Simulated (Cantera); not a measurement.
Input: 1 mol AlF3, 0.28 mol O2, 9.4 mol N2, held at 2000 K and 465 Torr.

Equilibrium computed with Cantera from the NASA thermochemical tables; the gas is ideal and each condensed phase is pure. Candidate condensed phases: Al, AlF3, AlN, Al2O3; 30 gas species. Rates play no part.

Base state: N2 0.863, AlF3 0.0541, AlF2O 0.0378, F 0.0377, O2 0.00613, NO 0.00137, O 6.65e-5 (mole fractions); condensed: gas only.

Problem. What changes in the equilibrium state with this change: O2 from 0.28 to 3 mol?

Solution. 
```json
[
 {"species": "N2", "before": "0.863", "after": "0.679"},
 {"species": "O2", "before": "0.00613", "after": "0.188"},
 {"species": "AlF2O", "before": "0.0378", "after": "0.0532"},
 {"species": "AlF3", "before": "0.0541", "after": "0.0194"},
 {"species": "F", "before": "0.0377", "after": "0.0532"},
 {"species": "O", "before": "6.65e-5", "after": "0.000368"},
 {"species": "NO", "before": "0.00137", "after": "0.00672"}
]
```

Problem. What changes in the equilibrium state with this change: AlF3 replaced by SrF2?

Solution. 
| species | before | after |
|---|---|---|
| N2 | 0.863 | 0.963 |
| O2 | 0.00613 | 0.0271 |
| SrF2 | 0 | 0.00625 |
| AlF3 | 0.0541 | 0 |
| AlF2O | 0.0378 | 0 |
| F | 0.0377 | 4.62e-6 |
| NO | 0.00137 | 0.00305 |
| O | 6.65e-5 | 0.000140 |
| SrF2(l), mol | 0 | 0.939 |
Further candidate phases: Sr, SrF2, SrO.
